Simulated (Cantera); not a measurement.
An isothermal, constant-pressure homogeneous reactor starts with C2H6 : O2 : N2 = 0.007 : 0.022 : 1 (molar parts), at 975 K and 2.60 bar. Integrator tolerance rtol = 1e-08.

Detailed kinetics in Cantera: GRI-Mech 3.0 (53 species, 325 reactions). Below about 1000 K GRI-Mech 3.0 lacks low-temperature oxidation paths. The temperature is held fixed by assumption; the heat of reaction is taken as removed at once.

Q: What does this change do: O2 0.022 to 0.0073 parts?

A: 
| quantity | before | after |
|---|---|---|
| x(C2H6) at 70.0 s | 2.70e-12 (gas-phase equilibrium <1e-12) | 0.000124 (gas-phase equilibrium 1.41e-10) |
| x(O2) at 70.0 s | 2.45e-8 (gas-phase equilibrium <1e-12) | <1e-12 (gas-phase equilibrium <1e-12) |
| x(C2H) at 70.0 s | <1e-12 (gas-phase equilibrium <1e-12) | <1e-12 (gas-phase equilibrium <1e-12) |
| x(CH4) at 70.0 s | 3.04e-7 (gas-phase equilibrium 1.63e-9) | 0.000712 (gas-phase equilibrium 0.000140) |
| x(O) at 70.0 s | <1e-12 (gas-phase equilibrium <1e-12) | <1e-12 (gas-phase equilibrium <1e-12) |
| x(H) at 70.0 s | 4.73e-9 (gas-phase equilibrium 4.13e-11) | 8.68e-10 (gas-phase equilibrium 1.00e-10) |
